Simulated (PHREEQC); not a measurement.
PHREEQC input (ion-association model, phreeqc.dat):

```
SOLUTION 1
  temp 75
  units mmol/kgw
  pH 7 charge
  F 56.2
  Si 3.7
  B 1.7
  Cl 18
END
```

Output:

```
Initial solution 1.

-----------------------------Solution composition------------------------------

	Elements           Molality       Moles

	B                 1.700e-03   1.700e-03
	Cl                1.800e-02   1.800e-02
	F                 5.620e-02   5.620e-02
	Si                3.700e-03   3.700e-03

----------------------------Description of solution----------------------------

                                       pH  =   1.633      Charge balance
                                       pe  =   4.000
    Specific Conductance (µS/cm,  75°C)  = 22526
                        Density (g/cm³)  =   0.97586
                               Volume (L)  =   1.02669
                        Activity of water  =   0.999
                 Ionic strength (mol/kgw)  =   3.045e-02
                       Mass of water (kg)  =   1.000e+00
                 Total alkalinity (eq/kg)  =  -7.420e-02
                       Temperature (°C)  =  75.00
                  Electrical balance (eq)  =  -1.168e-15
 Percent error, 100*(Cat-|An|)/(Cat+|An|)  =  -0.00
                               Iterations  =   9
                                  Total H  = 1.110693e+02
                                  Total O  = 5.550748e+01

----------------------------Distribution of species----------------------------

                                               Log       Log       Log    mole V
   Species          Molality    Activity  Molality  Activity     Gamma  cm³/mol

   H+              2.698e-02   2.326e-02    -1.569    -1.633    -0.064      0.00
   OH-             1.064e-11   8.813e-12   -10.973   -11.055    -0.082     -4.18
   H2O             5.551e+01   9.987e-01     1.744    -0.001     0.000     18.48
B             1.700e-03
   BF4-            1.539e-03   1.284e-03    -2.813    -2.892    -0.079     (0)
   H3BO3           9.057e-05   9.120e-05    -4.043    -4.040     0.003     41.59
   BF3OH-          5.547e-05   4.628e-05    -4.256    -4.335    -0.079     (0)
   BF2(OH)2-       1.538e-05   1.283e-05    -4.813    -4.892    -0.079     (0)
   BF(OH)3-        2.108e-08   1.758e-08    -7.676    -7.755    -0.079     (0)
   H2BO3-          5.909e-12   4.930e-12   -11.228   -11.307    -0.079     (0)
Cl            1.800e-02
   Cl-             1.800e-02   1.495e-02    -1.745    -1.825    -0.081     17.78
F             5.620e-02
   HF              2.854e-02   2.874e-02    -1.545    -1.542     0.003     13.82
   SiF6-2          3.474e-03   1.723e-03    -2.459    -2.764    -0.304     43.10
   BF4-            1.539e-03   1.284e-03    -2.813    -2.892    -0.079     (0)
   F-              3.732e-04   3.092e-04    -3.428    -3.510    -0.082     -2.20
   BF3OH-          5.547e-05   4.628e-05    -4.256    -4.335    -0.079     (0)
   HF2-            4.622e-05   3.856e-05    -4.335    -4.414    -0.079     22.60
   BF2(OH)2-       1.538e-05   1.283e-05    -4.813    -4.892    -0.079     (0)
   BF(OH)3-        2.108e-08   1.758e-08    -7.676    -7.755    -0.079     (0)
H(0)          4.966e-15
   H2              2.483e-15   2.500e-15   -14.605   -14.602     0.003     28.58
O(0)          0.000e+00
   O2              0.000e+00   0.000e+00   -49.361   -49.358     0.003     32.99
Si            3.700e-03
   SiF6-2          3.474e-03   1.723e-03    -2.459    -2.764    -0.304     43.10
   H4SiO4          2.262e-04   2.278e-04    -3.646    -3.642     0.003     49.53
   H3SiO4-         6.292e-12   5.237e-12   -11.201   -11.281    -0.080     27.75
   H2SiO4-2        3.447e-22   1.731e-22   -21.463   -21.762    -0.299     (0)

------------------------------Saturation indices-------------------------------

  Phase               SI** log IAP   log K(348 K,   1 atm)

  Chalcedony       -0.59     -3.64   -3.05  SiO2
  H2(g)           -11.47    -14.60   -3.13  H2
  H2O(g)           -0.42     -0.00    0.42  H2O
  O2(g)           -46.26    -49.36   -3.10  O2
  Quartz           -0.29     -3.64   -3.35  SiO2
  SiO2(a)          -1.28     -3.64   -2.36  SiO2

**For a gas, SI = log10(fugacity). Fugacity = pressure * phi / 1 atm.
  For ideal gases, phi = 1.
```

Precipitation was switched off in this run. At this temperature some constants are extrapolated from 25 °C, and those without enthalpy data are left unchanged. SiF6-2 is the database's only silicon fluoride. Real BF4- forms and hydrolyses slowly; the run takes it at equilibrium. Rows of some solids may be left out of the saturation table. The pe isn't typed and stays at its default of 4, so the indices of metals, sulfur and redox gases mean little. The printed conductance leaves out ions that have no diffusion coefficient in the database. Solids whose constants lack an enthalpy keep their 25 °C log K in the table.
